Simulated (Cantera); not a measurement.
Predominance diagram of Cu at 877 °C against the partial pressures of O2 and F2 (log10, bar). Standard-state values (1 bar) from the NASA 1993 polynomials, evaluated with Cantera. Candidates: Cu(s), CuF2(l), CuO(s), Cu2O(s). Only these pure phases compete in this equilibrium. 

Which phase is stable at these pairs, and which metal-bearing vapour leads over it? (-7.4, -17.5); (-10.9, -35); (-8.1, -14); (-2.5, -31.5); (-11.6, -21); (-0.4, -24.5); (-13, -17.5)


| log p(O2) | log p(F2) | phase | chief vapour | log p (bar) |
|---|---|---|---|---|
| -7.4 | -17.5 | Cu2O(s) | CuF | -3.7 |
| -10.9 | -35 | Cu(s) | Cu | -8.5 |
| -8.1 | -14 | CuF2(l) | CuF2 | -3.3 |
| -2.5 | -31.5 | Cu2O(s) | Cu | -9.8 |
| -11.6 | -21 | Cu(s) | CuF | -5.4 |
| -0.4 | -24.5 | CuO(s) | CuF | -9.4 |
| -13 | -17.5 | Cu(s) | CuF | -3.6 |
